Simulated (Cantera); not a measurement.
A perfectly stirred reactor is fed with CH₃OH : O₂ : N₂ : H₂O : CO₂ = 1 : 1.25 : 4.7 : 0.61 : 0.22 (molar parts), equivalence ratio 1.2, at 760 Torr; it is adiabatic with a 400 K inlet, and is followed from long to short residence time, starting on the burning branch (τ in s: 0.13, 0.045, 0.015, 0.0052, 0.0018, 0.0006, 0.0002, 6.9e-05, 2.3e-05, 7.9e-06).

Model: GRI-Mech 3.0 (53 species, 325 reactions), integrated in Cantera. GRI-Mech 3.0 was tuned for natural gas; its chemistry of methanol as a main component is partial and can be far from experiment.

Question: Predict: blow-out, bracketed by the residence times tried; x(CH₃OH) at τ = 0.130 s; x(O₂) at τ = 0.130 s; x(H₂O) at τ = 0.130 s; x(CH₂CO) at τ = 0.130 s; x(H₂O₂) at τ = 0.130 s; x(CH₃OH) at τ = 0.600 ms; x(O₂) at τ = 0.600 ms; x(H₂O) at τ = 0.600 ms; x(CH₂CO) at τ = 0.600 ms; x(H₂O₂) at τ = 0.600 ms.

Answer: 
- blow-out, bracketed by the residence times tried: burning at 0.200 ms, out at 69.0 µs
- x(CH₃OH) at τ = 0.130 s: 1.37e-6
- x(O₂) at τ = 0.130 s: 0.000427
- x(H₂O) at τ = 0.130 s: 0.282
- x(CH₂CO) at τ = 0.130 s: 1.29e-9
- x(H₂O₂) at τ = 0.130 s: 3.42e-8
- x(CH₃OH) at τ = 0.600 ms: 5.80e-5
- x(O₂) at τ = 0.600 ms: 0.00843
- x(H₂O) at τ = 0.600 ms: 0.265
- x(CH₂CO) at τ = 0.600 ms: 6.01e-8
- x(H₂O₂) at τ = 0.600 ms: 4.51e-7
